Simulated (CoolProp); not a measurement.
The fluid at 364.5 K and 0.63 MPa (stagnation) flows isentropically through a choked orifice. The same conditions are run with several fluids, on thermodynamics alone (safety and materials aside).

Values from CoolProp's reference Helmholtz-energy equation of state of each fluid (propylene: Lemmon 2013; vinyl chloride: Thol 2022; normal hydrogen: Leachman 2009; C3F8 (R218): Lemmon 2006; R1234ze(Z): Akasaka 2019).

```json
[
 {"fluid": "propylene", "throat to inlet pressure ratio": "0.582", "mass flux (kg/(m² s))": "1510", "throat temperature (K)": "341.5"},
 {"fluid": "vinyl chloride", "throat to inlet pressure ratio": "0.576", "mass flux (kg/(m² s))": "1880", "throat temperature (K)": "?"},
 {"fluid": "normal hydrogen", "throat to inlet pressure ratio": "0.527", "mass flux (kg/(m² s))": "352", "throat temperature (K)": "303.4"},
 {"fluid": "C3F8 (R218)", "throat to inlet pressure ratio": "?", "mass flux (kg/(m² s))": "3130", "throat temperature (K)": "354.1"},
 {"fluid": "R1234ze(Z)", "throat to inlet pressure ratio": "0.600", "mass flux (kg/(m² s))": "2520", "throat temperature (K)": "?"}
]
```

Task: What belongs in the gaps?

Result: 
- vinyl chloride, throat temperature (K): 335.7
- C3F8 (R218), throat to inlet pressure ratio: 0.602
- R1234ze(Z), throat temperature (K): 347.3
